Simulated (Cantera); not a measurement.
Predominance diagram of Cr at 902 °C against the partial pressures of O2 and N2 (log10, bar). Standard-state values (1 bar) from the NASA 1993 polynomials, evaluated with Cantera. Candidates: Cr(s), CrN(s), Cr2N(s), Cr2O3(s). Only these pure phases compete in this equilibrium. 

Task: Which phase is stable at these pairs, and which metal-bearing vapour leads over it? (-13.9, -1.2); (-27.8, -9.6); (-29.4, -2.4); (-13.9, -12); (-9.3, -2.4); (-7.7, -3.6); (-1.5, 0)

Result: 
```json
[
 {"log p(O2)": "-13.9", "log p(N2)": "-1.2", "phase": "Cr2O3(s)", "chief vapour": "CrO2", "log p (bar)": "-16.6"},
 {"log p(O2)": "-27.8", "log p(N2)": "-9.6", "phase": "Cr(s)", "chief vapour": "Cr", "log p (bar)": "-10.0"},
 {"log p(O2)": "-29.4", "log p(N2)": "-2.4", "phase": "Cr2N(s)", "chief vapour": "Cr", "log p (bar)": "-10.3"},
 {"log p(O2)": "-13.9", "log p(N2)": "-12", "phase": "Cr2O3(s)", "chief vapour": "CrO2", "log p (bar)": "-16.6"},
 {"log p(O2)": "-9.3", "log p(N2)": "-2.4", "phase": "Cr2O3(s)", "chief vapour": "CrO2", "log p (bar)": "-15.5"},
 {"log p(O2)": "-7.7", "log p(N2)": "-3.6", "phase": "Cr2O3(s)", "chief vapour": "CrO3", "log p (bar)": "-14.7"},
 {"log p(O2)": "-1.5", "log p(N2)": "0", "phase": "Cr2O3(s)", "chief vapour": "CrO3", "log p (bar)": "-10.0"}
]
```
